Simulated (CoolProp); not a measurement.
A single-stage vapour-compression cycle with the fluid: evaporating at 289.15 K (dew point), condensing at 349.15 K (bubble point), superheat 5 K, subcooling 0 K, compressor efficiency 0.65, no pressure losses. The same conditions are run with several fluids, on thermodynamics alone (safety and materials aside).

Computed with CoolProp (reference Helmholtz-energy equation of state of each fluid (R236EA: Rui 2013; acetone: Lemmon 2006; R11: Jacobsen 1992; propylene: Lemmon 2013; isopentane: Lemmon 2006; CF3OCH3 (HFE-143m): Akasaka 2012)).

### Question
Rank R236EA, acetone, R11, propylene, isopentane, CF3OCH3 (HFE-143m) by cooling COP, highest first.

### Answer
acetone (2.63), R11 (2.54), isopentane (2.28), R236EA (2.06), CF3OCH3 (HFE-143m) (1.91), propylene (1.77)

| fluid | pressure ratio | discharge temperature (K) | refrigerating effect (kJ/kg) | volumetric capacity (kJ/m³) |
|---|---|---|---|---|
| R236EA | 6.12 | 353.4 | 86.4 | 844 |
| acetone | 9.32 | 407.5 | 418 | 208 |
| R11 | 6.21 | 386.7 | 133 | 587 |
| propylene | 3.77 | 379.0 | 179 | 3340 |
| isopentane | 6.28 | 354.3 | 217 | 436 |
| CF3OCH3 (HFE-143m) | 4.66 | 366.7 | 95.4 | 1940 |
